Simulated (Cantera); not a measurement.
An isothermal, constant-pressure homogeneous reactor starts with CH₂O : O₂ : N₂ = 0.0063 : 0.015 : 1 (molar parts), at 973 K and 500000 Pa.

Computed with Cantera and GRI-Mech 3.0 (53 species, 325 reactions). Below about 1000 K GRI-Mech 3.0 lacks low-temperature oxidation paths.

One state of this run: x CH₂O = 4.01e-10; x O₂ = 0.0112; x H = 2.08e-8; x N₂O = 8.48e-9; x H₂O₂ = 7.01e-6. x: mole fraction; the columns are a selection and need not sum to one.

Task: Which value of t (s) does it belong to?
A) 4.00e-5
B) 4.00
C) 0.000169
D) 0.0533

Result: D, 0.0533
